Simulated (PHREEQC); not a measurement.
Part of a PHREEQC output (ion-association model, wateq4f.dat) (species under 1e-09 mol/kgw left out):

```
Initial solution 1.

-----------------------------Solution composition------------------------------

	Elements           Molality       Moles

	B                 6.000e-03   6.000e-03
	Cl                1.870e-02   1.870e-02
	Cu(2)             3.000e-03   3.000e-03
	F                 2.400e-02   2.400e-02
	K                 5.700e-03   5.700e-03

----------------------------Description of solution----------------------------

                                       pH  =   2.052      Charge balance
                                       pe  =   4.000
                        Activity of water  =   0.999
                 Ionic strength (mol/kgw)  =   2.347e-02
                       Mass of water (kg)  =   1.000e+00
                 Total alkalinity (eq/kg)  =  -3.100e-02
                       Temperature (°C)  =  85.00
                  Electrical balance (eq)  =   2.018e-14
 Percent error, 100*(Cat-|An|)/(Cat+|An|)  =   0.00
                               Iterations  =   9
                                  Total H  = 1.110459e+02
                                  Total O  = 5.551644e+01

----------------------------Distribution of species----------------------------

                                               Log       Log       Log    mole V
   Species          Molality    Activity  Molality  Activity     Gamma  cm³/mol

   H+              1.019e-02   8.868e-03    -1.992    -2.052    -0.060      0.00
   H2O             5.551e+01   9.990e-01     1.744    -0.000     0.000     18.60
B             6.000e-03
   H3BO3           3.195e-03   3.212e-03    -2.496    -2.493     0.002     (0)
   BF4-            2.366e-03   1.976e-03    -2.626    -2.704    -0.078     (0)
   BF3OH-          2.353e-04   1.964e-04    -3.628    -3.707    -0.078     (0)
   BF2(OH)2-       2.030e-04   1.695e-04    -3.692    -3.771    -0.078     (0)
   BF(OH)3-        7.674e-07   6.407e-07    -6.115    -6.193    -0.078     (0)
Cl            1.870e-02
   Cl-             1.800e-02   1.516e-02    -1.745    -1.819    -0.075     (0)
   CuCl+           6.863e-04   5.797e-04    -3.163    -3.237    -0.073     (0)
   CuCl2           8.055e-06   8.098e-06    -5.094    -5.092     0.002     (0)
   CuCl3-          1.249e-09   1.055e-09    -8.903    -8.977    -0.073     (0)
Cu(2)         3.000e-03
   Cu+2            2.293e-03   1.231e-03    -2.640    -2.910    -0.270     (0)
   CuCl+           6.863e-04   5.797e-04    -3.163    -3.237    -0.073     (0)
   CuF+            1.244e-05   1.052e-05    -4.905    -4.978    -0.073     (0)
   CuCl2           8.055e-06   8.098e-06    -5.094    -5.092     0.002     (0)
   CuOH+           1.642e-09   1.387e-09    -8.785    -8.858    -0.073     (0)
   CuCl3-          1.249e-09   1.055e-09    -8.903    -8.977    -0.073     (0)
F             2.400e-02
   HF              1.294e-02   1.301e-02    -1.888    -1.886     0.002     (0)
   BF4-            2.366e-03   1.976e-03    -2.626    -2.704    -0.078     (0)
   F-              3.529e-04   2.970e-04    -3.452    -3.527    -0.075     (0)
   BF3OH-          2.353e-04   1.964e-04    -3.628    -3.707    -0.078     (0)
   BF2(OH)2-       2.030e-04   1.695e-04    -3.692    -3.771    -0.078     (0)
   H2F2            4.043e-05   4.065e-05    -4.393    -4.391     0.002     (0)
   HF2-            1.936e-05   1.629e-05    -4.713    -4.788    -0.075     (0)
   CuF+            1.244e-05   1.052e-05    -4.905    -4.978    -0.073     (0)
   BF(OH)3-        7.674e-07   6.407e-07    -6.115    -6.193    -0.078     (0)
K             5.700e-03
   K+              5.700e-03   4.801e-03    -2.244    -2.319    -0.075     (0)

------------------------------Saturation indices-------------------------------

  Phase               SI** log IAP   log K(358 K,   1 atm)

  Atacamite        -6.53     -1.48    5.04  Cu2(OH)3Cl
  Cu(OH)2          -5.57      1.19    6.77  Cu(OH)2
  CuF2             -7.71     -9.96   -2.26  CuF2
  CuF2:2H2O        -4.97     -9.97   -5.00  CuF2:2H2O
  H2(g)           -12.10    -15.47   -3.37  H2
  H2O(g)           -0.22     -0.00    0.22  H2O
  Melanothallite   -8.77     -6.55    2.22  CuCl2
  O2(g)           -42.21    -45.32   -3.11  O2
  Tenorite         -4.55      1.19    5.75  CuO

**For a gas, SI = log10(fugacity). Fugacity = pressure * phi / 1 atm.
  For ideal gases, phi = 1.
```

Task: What share of the Cl does its main species hold, and what mean charge does dissolved Cl carry?

Result: Cl- holds 96 % of the Cl; over all its species the charge per Cl is -0.93.

This is a speciation only: nothing precipitates in the calculation. Constants without temperature data keep their 25 °C values here. Real BF4- forms and hydrolyses slowly; the run takes it at equilibrium. Rows of some solids may be left out of the saturation table. The pe isn't typed and stays at its default of 4, so the indices of metals, sulfur and redox gases mean little. Solids whose constants lack an enthalpy keep their 25 °C log K in the table.
